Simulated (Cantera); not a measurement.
Standard-state values (1 bar) from the NASA 1993 polynomials, evaluated with Cantera. Values are per mole of reaction as written; species without (g) are pure solids or liquids, kept so even where they would boil at 1 bar. VN, VO: taken at fixed stoichiometry.

Q: Between 1973 and 2173 K, where is each reaction favourable under standard conditions?
- 6 NO₂(g) + 8 VN → 7 N₂(g) + 4 V₂O₃
- 3 VO + NO₂(g) → VN + V₂O₅
- N₂O(g) + H(g) + 2 V → OH(g) + 2 VN

A: 
- 6 NO₂(g) + 8 VN → 7 N₂(g) + 4 V₂O₃: ΔG° is -3460 kJ at 1973 K and -3482 kJ at 2173 K; it stays negative (K > 1). ΔH° is -3243 kJ and ΔS° 110 J/K at 2173 K.
- 3 VO + NO₂(g) → VN + V₂O₅: ΔG° is -212 kJ at 1973 K and -179 kJ at 2173 K; it stays negative (K > 1). ΔH° is -613 kJ and ΔS° -199 J/K at 2173 K.
- N₂O(g) + H(g) + 2 V → OH(g) + 2 VN: ΔG° is -431 kJ at 1973 K and -405 kJ at 2173 K; it stays negative (K > 1). ΔH° is -693 kJ and ΔS° -133 J/K at 2173 K.
